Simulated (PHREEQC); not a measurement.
Solution (25 °C): 0.31 mol/kgw H3PO4, 0.026 mol/kgw Na2CO3 and 0.011 mol/kgw KCl. Closed to the air; pH follows from the charge balance.

Model: ion-association model, phreeqc.dat, run in PHREEQC.

The pH is 1.61 and the ionic strength is 0.0926 mol/kgw. The activity of water comes out as 0.993 and the specific conductance is 14400 µS/cm. The density is 1.016 g/cm³ and the total alkalinity comes out as -258 meq/kg.

| species | molality | activity | log γ |
|---|---|---|---|
| H3PO4 | 0.228 | 0.233 | 0.009 |
| H2PO4- | 0.0816 | 0.0647 | -0.101 |
| Na+ | 0.0520 | 0.0411 | -0.103 |
| H+ | 0.0296 | 0.0245 | -0.082 |
| CO2 | 0.0260 | 0.0265 | 0.009 |
| Cl- | 0.0110 | 0.00849 | -0.112 |
| K+ | 0.0110 | 0.00847 | -0.114 |
| (CO2)2 | 1.26e-5 | 1.29e-5 | 0.009 |
| HCO3- | 6.03e-7 | 4.78e-7 | -0.101 |
| HPO4-2 | 4.25e-7 | 1.64e-7 | -0.414 |
| NaHPO4- | 1.65e-8 | 1.31e-8 | -0.101 |
| NaHCO3 | 1.08e-8 | 1.10e-8 | 0.009 |
| KHPO4- | 3.41e-9 | 2.71e-9 | -0.101 |

This is a speciation only: nothing precipitates in the calculation. Species that the database lacks are ignored.
